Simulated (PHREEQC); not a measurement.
Predominance of Fe at 25 °C: total Fe 3e-06 mol/kgw, S(6) 0.0064, in an inert sodium salt; pH is set by adding NaOH or an inert acid, and the ionic strength runs from 0.035 to 0.17 mol/kgw over the map. No CO2 enters from the air. The second axis is pe, inside the stability field of water, with full redox equilibrium; S(-2) is shut off. The run lets Goethite, Jarosite-Na, Melanterite, Magnetite precipitate or redissolve, and no other solid.  Each point names the form that holds most of the Fe.

Computed with PHREEQC (ion-association model, wateq4f.dat).

Question: Which form predominates at each of these points? (1) pH 1, pe 5 (Eh 0.30 V); (2) pH 13, pe -11.5 (Eh -0.68 V); (3) pH 10, pe 6.5 (Eh 0.38 V); (4) pH 2, pe 6.5 (Eh 0.38 V); (5) pH 4, pe 11 (Eh 0.65 V); (6) pH 9, pe -7 (Eh -0.41 V).

Answer: (1) Fe+2; (2) Magnetite (solid); (3) Goethite (solid); (4) Fe+2; (5) Goethite (solid); (6) Magnetite (solid).

Phases and species missing from the database can't appear, and slow reactions may keep a real system off this map.  Solid Fe(OH)2 and iron metal are not in the database.
